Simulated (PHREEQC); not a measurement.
PHREEQC input (Pitzer model, pitzer.dat):

```
SOLUTION 1
  temp 25
  units mol/kgw
  pH 7 charge
  Na 1.9
  Cl 6
  Li 6
END
```

Output (species under 1e-08 mol/kgw left out):

```
Initial solution 1.

-----------------------------Solution composition------------------------------

	Elements           Molality       Moles

	Cl                6.000e+00   6.000e+00
	Li                6.000e+00   6.000e+00
	Na                1.900e+00   1.900e+00

----------------------------Description of solution----------------------------

                                       pH  =  13.309      Charge balance
                                       pe  =   4.000
    Specific Conductance (µS/cm,  25°C)  = 316339
                        Density (g/cm³)  =   1.16382
                               Volume (L)  =   1.14310
                        Activity of water  =   0.620
                 Ionic strength (mol/kgw)  =   7.900e+00
                       Mass of water (kg)  =   1.000e+00
                 Total alkalinity (eq/kg)  =   1.900e+00
                       Temperature (°C)  =  25.00
                  Electrical balance (eq)  =   2.225e-11
 Percent error, 100*(Cat-|An|)/(Cat+|An|)  =   0.00
                               Iterations  =  17
                         Gamma iterations  =   5
                      Osmotic coefficient  =   1.68010
                         Density of water  =   0.99704
                                  Total H  = 1.129124e+02
                                  Total O  = 5.740622e+01

----------------------------Distribution of species----------------------------

                                                    MacInnes  MacInnes
                                MacInnes       Log       Log       Log    mole V
   Species          Molality    Activity  Molality  Activity     Gamma  cm³/mol

   OH-             1.900e+00   1.277e-01     0.279    -0.894    -1.173      7.12
   H2O             5.551e+01   6.199e-01     1.744    -0.208     0.000     18.07
Cl            6.000e+00
   Cl-             6.000e+00   3.957e+00     0.778     0.597    -0.181     20.35
Li            6.000e+00
   Li+             6.000e+00   7.584e+01     0.778     1.880     1.102      0.23
Na            1.900e+00
   Na+             1.900e+00   1.174e+01     0.279     1.070     0.791      1.64

------------------------------Saturation indices-------------------------------

  Phase               SI** log IAP   log K(298 K,   1 atm)

  H2O(g)           -1.71     -0.21    1.50  H2O
  Halite            0.09      1.67    1.58  NaCl

**For a gas, SI = log10(fugacity). Fugacity = pressure * phi / 1 atm.
  For ideal gases, phi = 1.
```

Precipitation was switched off in this run. Examples of supersaturated solids here: Halite. Others may be too. Species that the database lacks are ignored. In brines, pH and single-ion activities rest on the MacInnes convention. Rows of some solids may be left out of the saturation table. The pe isn't typed and stays at its default of 4, so the indices of metals, sulfur and redox gases mean little.
